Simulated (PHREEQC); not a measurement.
0.01 g of hydrous ferric oxide (600 m²/g; 0.2 weak and 0.005 strong sites per Fe, Dzombak-Morel constants, diffuse double layer) in 1 kg of water with 0.001 mol/kgw of an inert sodium salt and 2.7e-07 mol/kgw NaAsO2, at 25 °C; the pH is set by adding NaOH or the inert anion's acid. No oxygen is let in. The system is closed to CO2. Precipitation was switched off in this run.

Equilibrium calculation in PHREEQC: ion-association model, wateq4f.dat.

| pH | As sorbed (%) | surface charge σ (C/m²) | surface potential ψ (mV) |
|---|---|---|---|
| 4 | 78.3 | 0.117 | 210 |
| 4.5 | ___ | 0.078 | 191 |
| 5 | ___ | ___ | 169 |
| 5.5 | 81.2 | ___ | 145 |
| 6 | 81.4 | 0.019 | 119 |
| 6.5 | 81.4 | 0.011 | 92 |
| 7 | 81.3 | 0.006 | 64 |
| 7.5 | 81.1 | 0.003 | 35 |
| 8 | 80.4 | 0.000 | 6 |
| 8.5 | ___ | -0.002 | -23 |
| 9 | ___ | -0.004 | -51 |
| 9.5 | 57.0 | -0.008 | -80 |
| 10 | 34.5 | -0.015 | -107 |
| 10.5 | 15.2 | -0.028 | -133 |
| 11 | 5.3 | -0.054 | -155 |
| 11.5 | 1.5 | -0.107 | -170 |
| 12 | 0.3 | -0.200 | -176 |

Problem. Some entries are withheld; supply them.

Solution. 
- 4.5, As sorbed (%): 80.0
- 5, As sorbed (%): 80.9
- 5, surface charge σ (C/m²): 0.050
- 5.5, surface charge σ (C/m²): 0.031
- 8.5, As sorbed (%): 78.1
- 9, As sorbed (%): 71.7
